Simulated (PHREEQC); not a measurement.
Consider water at 15 °C with 0.00032 mol/kgw H3AsO3, 0.0042 mol/kgw H2SO4 and 0.098 mol/kgw NaCl. Closed to the air; pH follows from the charge balance.

Computed with PHREEQC (ion-association model, wateq4f.dat).

This is a speciation only: nothing precipitates in the calculation.

Problem. Order these S species by the share of S that they hold, largest first: NaSO4-, HSO4-, SO4-2.

Solution. SO4-2 (71 %), HSO4- (17 %), NaSO4- (12 %)

The pH is 2.20 and the ionic strength 0.108 mol/kgw. Complexes and solids missing from the database can't appear.
